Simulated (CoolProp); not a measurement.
The fluid at 252.36 K and 0.701 MPa flows at 0.5 m/s in a round tube of 12.7 mm bore and 1.5 µm roughness, fully developed (64/Re and Nu = 3.66 if laminar; Colebrook and Gnielinski if turbulent). The same conditions are run with several fluids, on thermodynamics alone (safety and materials aside).

Values from CoolProp's reference Helmholtz-energy equation of state of each fluid (R22: Kamei 1995; R507A: Lemmon 2003; R410A: Lemmon 2003; R236EA: Rui 2013; R1234ze(E): Thol 2016). Blends and air are pseudo-pure fits.

| fluid | Reynolds number | Darcy friction factor | pressure drop (Pa/m) | heat-transfer coefficient (W/(m² K)) | mass flow (kg/h) |
|---|---|---|---|---|---|
| R22 | 38600 | … | 299 | … | 308 |
| R507A | 31800 | 0.0235 | 285 | 1140 | 281 |
| R410A | 37100 | 0.0227 | 279 | 1530 | 285 |
| R236EA | 12300 | 0.0294 | 453 | 844 | 357 |
| R1234ze(E) | 24300 | 0.0250 | … | 1080 | 296 |

**Question.** What belongs in the gaps?

**Answer.** 
- R22, Darcy friction factor: 0.0225
- R22, heat-transfer coefficient (W/(m² K)): 1360
- R1234ze(E), pressure drop (Pa/m): 320

Transport values come from each fluid's own correlations; those of R22, R236EA, R1234ze(E) are estimates that may be off by 10 % or more.
